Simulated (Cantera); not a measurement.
A perfectly stirred reactor is fed with 0.755 % C₂H₆, 4.91 % O₂, 94.3 % N₂, at 15.8 atm; it is held at 975 K, and followed from long to short residence time.

Detailed kinetics in Cantera: GRI-Mech 3.0 (53 species, 325 reactions). The pressure lies above the range GRI-Mech 3.0 was tuned for (to about 10 atm). The temperature is held fixed by assumption; the heat of reaction is taken as removed at once.

Problem. Predict: x(C₂H₆) at τ = 24.0 s; x(O₂) at τ = 24.0 s; x(C₂H₆) at τ = 0.190 s; x(O₂) at τ = 0.190 s; x(H) at τ = 0.190 s.

Solution. 
| Item | Value |
|---|---|
| x(C₂H₆) at τ = 24.0 s | 1.13e-5 |
| x(O₂) at τ = 24.0 s | 0.0230 |
| x(C₂H₆) at τ = 0.190 s | 0.000210 |
| x(O₂) at τ = 0.190 s | 0.0278 |
| x(H) at τ = 0.190 s | 7.63e-9 |
